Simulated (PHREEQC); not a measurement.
PHREEQC input (Pitzer model, pitzer.dat):

```
SOLUTION 1
  temp 20
  units mol/kgw
  pH 7 charge
  Cl 3.16
  Na 2.2
  Ba 0.48
END
```

Output (species under 1e-08 mol/kgw left out):

```
Initial solution 1.

-----------------------------Solution composition------------------------------

	Elements           Molality       Moles

	Ba                4.800e-01   4.800e-01
	Cl                3.160e+00   3.160e+00
	Na                2.200e+00   2.200e+00

----------------------------Description of solution----------------------------

                                       pH  =   6.755      Charge balance
                                       pe  =   4.000
    Specific Conductance (µS/cm,  20°C)  = 142970
                        Density (g/cm³)  =   1.15834
                               Volume (L)  =   1.06059
                        Activity of water  =   0.896
                 Ionic strength (mol/kgw)  =   3.640e+00
                       Mass of water (kg)  =   1.000e+00
                 Total alkalinity (eq/kg)  =  -5.195e-17
                       Temperature (°C)  =  20.00
                  Electrical balance (eq)  =   1.654e-12
 Percent error, 100*(Cat-|An|)/(Cat+|An|)  =   0.00
                               Iterations  =   7
                         Gamma iterations  =   4
                      Osmotic coefficient  =   1.04708
                         Density of water  =   0.99820
                                  Total H  = 1.110124e+02
                                  Total O  = 5.550622e+01

----------------------------Distribution of species----------------------------

                                                    MacInnes  MacInnes
                                MacInnes       Log       Log       Log    mole V
   Species          Molality    Activity  Molality  Activity     Gamma  cm³/mol

   H+              9.388e-08   1.759e-07    -7.027    -6.755     0.273      0.00
   OH-             9.388e-08   3.486e-08    -7.027    -7.458    -0.430      1.33
   H2O             5.551e+01   8.957e-01     1.744    -0.048     0.000     18.05
Ba            4.800e-01
   Ba+2            4.800e-01   2.005e-01    -0.319    -0.698    -0.379     -8.39
Cl            3.160e+00
   Cl-             3.160e+00   1.793e+00     0.500     0.254    -0.246     19.52
Na            2.200e+00
   Na+             2.200e+00   1.957e+00     0.342     0.291    -0.051      0.52

------------------------------Saturation indices-------------------------------

  Phase               SI** log IAP   log K(293 K,   1 atm)

  H2O(g)           -1.68     -0.05    1.63  H2O
  Halite           -1.02      0.55    1.57  NaCl

**For a gas, SI = log10(fugacity). Fugacity = pressure * phi / 1 atm.
  For ideal gases, phi = 1.
```

Precipitation was switched off in this run. Rows of some solids may be left out of the saturation table. The pe isn't typed and stays at its default of 4, so the indices of metals, sulfur and redox gases mean little.
